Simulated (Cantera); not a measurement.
A perfectly stirred reactor is fed with C₂H₄ : O₂ : N₂ = 1 : 5.66 : 15.3 (molar parts), equivalence ratio 0.53, at 0.987 atm; it is adiabatic with a 625 K inlet, and is followed from long to short residence time, starting on the burning branch (τ in s: 0.048, 0.02, 0.008, 0.0033, 0.0013, 0.00055, 0.00022, 9.2e-05, 3.8e-05, 1.5e-05, 6.3e-06).

Cantera simulation using GRI-Mech 3.0 (53 species, 325 reactions); the numbers are that mechanism's predictions, not measurements. GRI-Mech 3.0 was tuned for natural gas; its chemistry of ethylene as a main component is partial and can be far from experiment.

**Question.** Predict: blow-out, bracketed by the residence times tried; x(C₂H₄) at τ = 48.0 ms; x(O₂) at τ = 48.0 ms; x(HO₂) at τ = 48.0 ms; x(OH) at τ = 48.0 ms; x(C₂H₄) at τ = 0.550 ms; x(O₂) at τ = 0.550 ms; x(HO₂) at τ = 0.550 ms; x(OH) at τ = 0.550 ms.

**Answer.** 
```json
{
 "blow_out_bracketed_by_the_residence_times_tried": "burning at 38.0 µs, out at 15.0 µs",
 "x(C₂H₄) at τ = 48.0 ms": "2.20e-6",
 "x(O₂) at τ = 48.0 ms": "0.120",
 "x(HO₂) at τ = 48.0 ms": "3.51e-6",
 "x(OH) at τ = 48.0 ms": "0.00448",
 "x(C₂H₄) at τ = 0.550 ms": "5.00e-5",
 "x(O₂) at τ = 0.550 ms": "0.122",
 "x(HO₂) at τ = 0.550 ms": "1.34e-5",
 "x(OH) at τ = 0.550 ms": "0.00934"
}
```
